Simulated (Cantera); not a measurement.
A freely propagating, adiabatic, planar premixed flame of 5.28 % C2H6, 25.0 % O2, 69.7 % N2, equivalence ratio 0.74, unburnt at 598 K and 2930 Torr; multicomponent transport, grid criteria slope 0.08 and curve 0.16, no radiation.

Detailed kinetics in Cantera: GRI-Mech 3.0 (53 species, 325 reactions). Burning velocities carry a grid error of a few per cent, more on coarse grids.

x: mole fraction of selected species; z is measured from the peak of heat release.

```tsv
z (mm)	T (K)	u (m/s)	x C2H6	x O2	x C2H	x CO	x H2	x C2H4
-0.246	598	1.20	0.0528	0.250	<1e-8	8.01e-6	0.000716	6.62e-7
-0.164	600	1.20	0.0527	0.249	<1e-8	6.07e-5	0.00171	6.38e-6
-0.123	607	1.22	0.0526	0.248	<1e-8	0.000274	0.00292	3.60e-5
-0.0818	658	1.33	0.0515	0.242	<1e-8	0.00186	0.00526	0.000342
-0.0409	989	2.03	0.0389	0.208	<1e-8	0.0140	0.00919	0.00350
-0.0205	1389	2.91	0.0179	0.166	___	0.0318	0.0113	0.00623
0	1798	3.82	0.00141	0.118	___	0.0512	0.0110	0.00303
0.0205	1988	4.23	6.14e-6	0.0906	___	0.0496	0.00752	0.000179
0.0409	2067	4.38	<1e-8	0.0798	___	0.0387	0.00566	3.76e-6
0.0818	2166	4.55	<1e-8	0.0721	<1e-8	0.0250	0.00474	<1e-8
0.164	2275	4.74	<1e-8	0.0671	<1e-8	0.0151	0.00358	<1e-8
0.327	2362	4.90	<1e-8	0.0644	<1e-8	0.00912	0.00221	<1e-8
0.655	2405	4.97	<1e-8	0.0631	<1e-8	0.00589	0.00146	<1e-8
```

Complete the blanks.


- -0.0205, x C2H: 1.51e-8
- 0, x C2H: 1.01e-6
- 0.0205, x C2H: 7.58e-7
- 0.0409, x C2H: 4.37e-8
